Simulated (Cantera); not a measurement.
Charge: 1 mol Si, 3.1 mol CO2, 590 mol H2.

Equilibrium computed with Cantera from the NASA thermochemical tables; the gas is ideal and each condensed phase is pure. Candidate condensed phases: C, C6H6, C7H8, C8H18, H2O, Si, SiC, SiO2; 123 gas species. The tables hold silica as quartz up to 1696 K and as liquid above; real silica turns to tridymite and cristobalite and melts near 1996 K. Rates play no part.

What condenses at these points (T in °C, P in Pa): (1225, 130); (1525, 0.10); (825, 4600); (1225, 4600); (1425, 3.6)?


```csv
T (°C),P in Pa,condensed phases,Si condensed (%)
1225,130,SiO2,69.1
1525,0.10,gas only,0.0
825,4600,SiO2,100.0
1225,4600,SiO2,98.9
1425,3.6,gas only,0.0
```
